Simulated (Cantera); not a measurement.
A perfectly stirred reactor is fed with C2H4 : O2 : N2 = 0.0059 : 0.0074 : 1 (molar parts), equivalence ratio 2.4, at 500000 Pa; it is held at 1400 K, and followed from long to short residence time.

Detailed kinetics in Cantera: GRI-Mech 3.0 (53 species, 325 reactions). GRI-Mech 3.0 was tuned for natural gas; its chemistry of ethylene as a main component is partial and can be far from experiment.

### Question
What does this change do: temperature 1400 to 950 K?

### Answer
```csv
quantity,before,after
x(C2H4) at τ = 11.0 s,5.12e-5,0.00155
x(O2) at τ = 11.0 s,5.58e-5,0.000149
x(C2H2) at τ = 11.0 s,0.00161,3.02e-5
x(NO) at τ = 11.0 s,3.50e-9,<1e-12
x(C2H6) at τ = 11.0 s,1.14e-6,8.77e-5
x(C2H4) at τ = 45.0 ms,0.000370,0.00312
x(O2) at τ = 45.0 ms,0.000610,0.00245
x(C2H2) at τ = 45.0 ms,0.00161,2.84e-5
x(NO) at τ = 45.0 ms,4.11e-8,1.86e-12
x(C2H6) at τ = 45.0 ms,8.28e-6,2.88e-5
```

### Question
What does this change do: N2 1 to 0.33 parts?

### Answer
```tsv
quantity	before	after
x(C2H4) at τ = 11.0 s	5.12e-5	0.000251
x(O2) at τ = 11.0 s	5.58e-5	8.57e-5
x(C2H2) at τ = 11.0 s	0.00161	0.00380
x(NO) at τ = 11.0 s	3.50e-9	9.22e-10
x(C2H6) at τ = 11.0 s	1.14e-6	2.87e-6
x(C2H4) at τ = 45.0 ms	0.000370	0.00105
x(O2) at τ = 45.0 ms	0.000610	0.00116
x(C2H2) at τ = 45.0 ms	0.00161	0.00351
x(NO) at τ = 45.0 ms	4.11e-8	1.08e-8
x(C2H6) at τ = 45.0 ms	8.28e-6	2.90e-5
```
The temperature is held fixed by assumption; the heat of reaction is taken as removed at once.
